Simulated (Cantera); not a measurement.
# Equilibrium for carbothermic reduction: CuO + C + N₂ + CO

A closed system holds: 1 mol CuO, 0.52 mol C, 0.36 mol N₂, 2.2 mol CO, at 0.650 bar.

Cantera equilibrium calculation (NASA polynomials, part measured and part estimated; ideal gas, pure solids and liquids). Candidate condensed phases: C, Cu, CuO, Cu₂O; 27 gas species. The numbers say what is thermodynamically allowed, not how fast it happens.

At 700 °C the condensed part is C(graphite) + Cu(s). From 750 °C to 1050 °C the condensed part is Cu(s).

```csv
T (°C),log p CO,log p CO₂,log p N₂,log p Cu,n C(graphite),n Cu(s)
700,-0.39,-0.79,-1.08,-11.29,0.236,1.00
750,-0.33,-0.99,-1.12,-10.42,0,1.00
800,-0.33,-0.99,-1.12,-9.62,0,1.00
850,-0.33,-0.99,-1.12,-8.90,0,1.00
900,-0.33,-0.99,-1.12,-8.24,0,1.00
950,-0.33,-0.99,-1.12,-7.64,0,1.00
1000,-0.33,-0.99,-1.12,-7.08,0,1.00
1050,-0.33,-0.99,-1.12,-6.57,0,1.000
```
log p: log10 of the partial pressure in bar; n: condensed amount in mol.
